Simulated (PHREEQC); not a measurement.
PHREEQC input (ion-association model, phreeqc.dat):

```
SOLUTION 1
  temp 25
  units mol/kgw
  pH 7 charge
END
SELECTED_OUTPUT 1
  -reset false
  -pH true
  -pe true
  -ionic_strength true
  -water true
  -totals Na S Si S(-2) S(6)
  -molalities H+ Na+ H4SiO4 SO4-2 OH- O2 HSO4- S-2 HS- H2S
    NaOH NaSO4- H3SiO4- H2SiO4-2
  -equilibrium_phases Quartz
PRINT
  -reset false
USE solution 1
REACTION 1
  NaHS 1
  0 0.00208 0.00417 0.00625 0.00833 0.0104 0.0125 0.0146 0.0167 0.0187 0.0208 0.0229 0.025 moles
EQUILIBRIUM_PHASES 1
  Quartz 0 0.5
END
```

Selected output (columns that matter, 13 of 13 rows; NaHS added (mol) added in front):

```
NaHS added (mol)	pH	mu	Na	S	Si	m_H+	m_Na+	m_H4SiO4	m_OH-	m_HS-	m_H3SiO4-	Quartz
0	6.7963	1.5991e-07	0	0	0.00010471	1.5991e-07	0	0.00010461	6.3355e-08	0	9.6554e-08	0.4999
0.00208	8.8994	0.0020802	0.00208	0.00208	0.00011742	1.3215e-09	0.00208	0.00010455	8.4479e-06	0.0020582	1.2869e-05	0.49988
0.00417	9.04	0.0041707	0.00417	0.00417	0.00012262	9.7194e-10	0.00417	0.00010448	1.1909e-05	0.0041386	1.8134e-05	0.49988
0.00625	9.1193	0.0062513	0.00625	0.00625	0.00012649	8.1924e-10	0.00625	0.00010442	1.4501e-05	0.0062109	2.2073e-05	0.49987
0.00833	9.174	0.008332	0.00833	0.00833	0.00012968	7.2888e-10	0.00833	0.00010435	1.6644e-05	0.0082841	2.5326e-05	0.49987
0.0104	9.2152	0.010403	0.0104	0.0104	0.00013241	6.6796e-10	0.0104	0.00010429	1.8487e-05	0.010348	2.812e-05	0.49987
0.0125	9.2485	0.012504	0.0125	0.0125	0.00013486	6.2278e-10	0.0125	0.00010422	2.0143e-05	0.012442	3.0628e-05	0.49987
0.0146	9.276	0.014605	0.0146	0.0146	0.00013705	5.8807e-10	0.0146	0.00010416	2.1634e-05	0.014536	3.2883e-05	0.49986
0.0167	9.2992	0.016706	0.0167	0.0167	0.00013904	5.6043e-10	0.0167	0.00010409	2.2992e-05	0.016631	3.4936e-05	0.49986
0.0187	9.3183	0.018707	0.0187	0.0187	0.00014077	5.3879e-10	0.0187	0.00010403	2.4183e-05	0.018625	3.6734e-05	0.49986
0.0208	9.3358	0.020808	0.0208	0.0208	0.00014246	5.1973e-10	0.0208	0.00010397	2.5342e-05	0.02072	3.8483e-05	0.49986
0.0229	9.3513	0.022909	0.0229	0.0229	0.00014402	5.0354e-10	0.0229	0.0001039	2.6422e-05	0.022815	4.0109e-05	0.49986
0.025	9.3651	0.025011	0.025	0.025	0.00014547	4.8961e-10	0.025	0.00010384	2.7431e-05	0.02491	4.1628e-05	0.49985
```
